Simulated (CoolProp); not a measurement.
The fluid at 298.15 K and 0.042 MPa is throttled through a valve to 0.0188 MPa with no heat exchange. The same conditions are run with several fluids, on thermodynamics alone (safety and materials aside).

The numbers come from the reference Helmholtz-energy equation of state of each fluid (1-butene: Lemmon 2005; isopentane: Lemmon 2006; R13: Platzer 1990; R1224YDZ: Akasaka 2023; R1132(E): Akasaka 2024) in CoolProp. The equations of Platzer and Polt are older, rougher fits.

**Question.** Rank 1-butene, isopentane, R13, R1224YDZ, R1132(E) by temperature change (K), highest first.

**Answer.** R13 (-0.3), R1132(E) (-0.4), 1-butene (-0.6), isopentane (-0.7), R1224YDZ (-0.9)

```csv
fluid,final density (kg/m³)
1-butene,0.429
isopentane,0.553
R13,0.794
R1224YDZ,1.14
R1132(E),0.487
```
